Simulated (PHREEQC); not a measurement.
Part of a PHREEQC output (ion-association model, wateq4f.dat) (species under 1e-09 mol/kgw left out):

```
Initial solution 1.

-----------------------------Solution composition------------------------------

	Elements           Molality       Moles

	Cl                3.900e-03   3.900e-03
	Na                1.270e-02   1.270e-02
	P                 4.400e-03   4.400e-03

----------------------------Description of solution----------------------------

                                       pH  =   8.623      Charge balance
                                       pe  =   4.000
                        Activity of water  =   1.000
                 Ionic strength (mol/kgw)  =   1.690e-02
                       Mass of water (kg)  =   1.000e+00
                 Total alkalinity (eq/kg)  =   4.400e-03
                       Temperature (°C)  =  72.00
                  Electrical balance (eq)  =   5.729e-18
 Percent error, 100*(Cat-|An|)/(Cat+|An|)  =   0.00
                               Iterations  =   9
                                  Total H  = 1.110170e+02
                                  Total O  = 5.552390e+01

----------------------------Distribution of species----------------------------

                                               Log       Log       Log    mole V
   Species          Molality    Activity  Molality  Activity     Gamma  cm³/mol

   OH-             8.225e-05   7.111e-05    -4.085    -4.148    -0.063     (0)
   H+              2.689e-09   2.384e-09    -8.570    -8.623    -0.052      0.00
   H2O             5.551e+01   9.996e-01     1.744    -0.000     0.000     18.45
Cl            3.900e-03
   Cl-             3.900e-03   3.374e-03    -2.409    -2.472    -0.063     (0)
Na            1.270e-02
   Na+             1.264e-02   1.099e-02    -1.898    -1.959    -0.061     (0)
   NaHPO4-         6.014e-05   5.251e-05    -4.221    -4.280    -0.059     (0)
P             4.400e-03
   HPO4-2          4.250e-03   2.450e-03    -2.372    -2.611    -0.239     (0)
   H2PO4-          8.585e-05   7.495e-05    -4.066    -4.125    -0.059     (0)
   NaHPO4-         6.014e-05   5.251e-05    -4.221    -4.280    -0.059     (0)
   PO4-3           3.601e-06   1.043e-06    -5.444    -5.982    -0.538     (0)

------------------------------Saturation indices-------------------------------

  Phase               SI** log IAP   log K(345 K,   1 atm)

  H2(g)           -25.25    -28.57   -3.33  H2
  H2O(g)           -0.46     -0.00    0.46  H2O
  Halite           -6.10     -4.43    1.67  NaCl
  O2(g)           -19.04    -22.14   -3.09  O2

**For a gas, SI = log10(fugacity). Fugacity = pressure * phi / 1 atm.
  For ideal gases, phi = 1.
```

Question: What share of the P does its main species hold, and what mean charge does dissolved P carry?

Answer: HPO4-2 holds 97 % of the P; over all its species the charge per P is -1.97.

No solid was allowed to form. H3PO4, which wateq4f.dat lacks, is added to it with the constant of phreeqc.dat. Constants without temperature data keep their 25 °C values here. Rows of some solids may be left out of the saturation table. The pe isn't typed and stays at its default of 4, so the indices of metals, sulfur and redox gases mean little. Solids whose constants lack an enthalpy keep their 25 °C log K in the table.
